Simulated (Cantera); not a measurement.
Cantera run, input and output.

```python
import numpy as np
import cantera as ct

gas = ct.Solution("gri30.yaml")
gas.TPX = 1550, 270000, {'C2H6': 0.011, 'O2': 0.045, 'N2': 1}
reactor = ct.IdealGasConstPressureReactor(gas, energy="off", clone=False)
net = ct.ReactorNet([reactor])
net.rtol, net.atol = 1e-08, 1e-18
show = ['C2H6', 'O2', 'CO2', 'C2H', 'C2H4']
times = np.geomspace(2e-06, 9, 11)

steps = ct.SolutionArray(gas, extra=["t"])
rows = []
print(f"{'t/s':>10s}{'T/K':>9s}{'P/Pa':>11s}" + "".join(f"{s:>11s}" for s in show))
for t in times:
    while net.time < t:
        t_next = net.step()
        steps.append(gas.state, t=t_next)
    rows.append([np.interp(t, steps.t, y) for y in (steps.T, steps.P, *steps(*show).X.T)])
    print(f"{t:10.3e}{rows[-1][0]:9.1f}{rows[-1][1]:11.4g}" + "".join(f"{x:11.3e}" for x in rows[-1][2:]))
rate = np.gradient(steps.T, steps.t)
print("integrator steps:", len(steps.t))
if steps.T.max() > steps.T[0] + 200:
    print(f"time of steepest temperature rise: {steps.t[rate.argmax()]:.4e} s")
gas.TPX = 1550, 270000, {'C2H6': 0.011, 'O2': 0.045, 'N2': 1}
gas.equilibrate("TP")
print(f"equilibrium (TP): T = {gas.T:.1f} K  " + "  ".join(f"{s} {gas[s].X[0]:.3e}" for s in show))
```

Result:

```
       t/s      T/K       P/Pa       C2H6         O2        CO2        C2H       C2H4
 2.000e-06   1550.0    2.7e+05  1.037e-02  4.261e-02  3.207e-09  2.767e-17  2.211e-06
 9.254e-06   1550.0    2.7e+05  9.907e-03  4.250e-02  1.347e-06  5.111e-12  2.556e-04
 4.282e-05   1550.0    2.7e+05  1.372e-03  3.568e-02  2.984e-04  1.104e-07  4.435e-03
 1.981e-04   1550.0    2.7e+05  5.519e-26  9.632e-03  1.416e-02  2.690e-23  2.533e-22
 9.169e-04   1550.0    2.7e+05  5.920e-25  6.602e-03  1.974e-02  7.033e-25  7.386e-22
 4.243e-03   1550.0    2.7e+05 -4.075e-33  6.141e-03  2.064e-02  1.140e-32  8.434e-33
 1.963e-02   1550.0    2.7e+05  5.484e-40  6.113e-03  2.072e-02  1.447e-36  4.808e-38
 9.084e-02   1550.0    2.7e+05  7.921e-36  6.113e-03  2.072e-02  1.651e-37 -9.475e-36
 4.203e-01   1550.0    2.7e+05 -1.351e-42  6.113e-03  2.072e-02  1.428e-39  2.818e-41
 1.945e+00   1550.0    2.7e+05 -1.607e-50  6.113e-03  2.072e-02  2.508e-41  2.096e-43
 9.000e+00   1550.0    2.7e+05  6.475e-49  6.113e-03  2.072e-02  6.112e-42  3.393e-44
integrator steps: 2180
equilibrium (TP): T = 1550.0 K  C2H6 2.017e-51  O2 5.975e-03  CO2 2.072e-02  C2H 1.748e-41  C2H4 1.406e-43
```

Cantera simulation using GRI-Mech 3.0 (53 species, 325 reactions); the numbers are that mechanism's predictions, not measurements. The temperature is held fixed by assumption; the heat of reaction is taken as removed at once.
